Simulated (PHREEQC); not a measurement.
Solution (25 °C): 0.22 mol/kgw ZnSO4, 0.0031 mol/kgw NaOH and 4.6e-05 mol/kgw HCl. Closed to the air; pH follows from the charge balance.

All values are PHREEQC results (ion-association model, wateq4f.dat), not measurements.

### Question
Give the saturation index SI = log(IAP/K) of Zn4(OH)6SO4 (Zn4(OH)6SO4), Zincite(c) (ZnO), Zn5(OH)8Cl2 (Zn5(OH)8Cl2), Zn(OH)2-e (Zn(OH)2), before anything precipitates. Which could form?

### Answer
Zn4(OH)6SO4 +9.39; Zincite(c) +2.60; Zn5(OH)8Cl2 +5.75; Zn(OH)2-e +2.24. Supersaturated: Zn4(OH)6SO4, Zincite(c), Zn5(OH)8Cl2, Zn(OH)2-e. (pH 7.66.)

A positive SI says that a solid can form, not how fast.
